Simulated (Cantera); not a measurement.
# Gas-phase reforming

A perfectly stirred reactor is fed with CH4 : CO2 = 1 : 0.78 (molar parts), at 608 Torr; it is held at 1850 K, and followed from long to short residence time.

Cantera simulation using GRI-Mech 3.0 (53 species, 325 reactions); the numbers are that mechanism's predictions, not measurements.

```csv
τ (s),x CH4,x CO2,x O2,x HCO,x H2,x H2O2,x CH2O
4.5,0.00630,0.00334,4.90e-12,7.68e-8,0.510,<1e-12,1.08e-7
1.9,0.00906,0.00625,1.61e-11,7.42e-8,0.495,<1e-12,1.66e-7
0.83,0.0129,0.0106,4.28e-11,7.09e-8,0.473,<1e-12,3.10e-7
0.36,0.0184,0.0172,9.83e-11,6.73e-8,0.444,1.02e-12,6.53e-7
0.15,0.0266,0.0274,2.03e-10,6.45e-8,0.406,2.25e-12,1.48e-6
0.067,0.0374,0.0414,3.43e-10,6.46e-8,0.367,4.00e-12,3.10e-6
0.029,0.0546,0.0646,4.99e-10,7.06e-8,0.328,5.83e-12,6.37e-6
0.012,0.0847,0.107,5.66e-10,8.81e-8,0.296,6.16e-12,1.25e-5
0.0053,0.131,0.169,4.61e-10,1.22e-7,0.279,4.33e-12,2.14e-5
0.0023,0.202,0.249,2.69e-10,1.84e-7,0.258,2.07e-12,3.42e-5
```
x: mole fraction; the columns are a selection and need not sum to one.
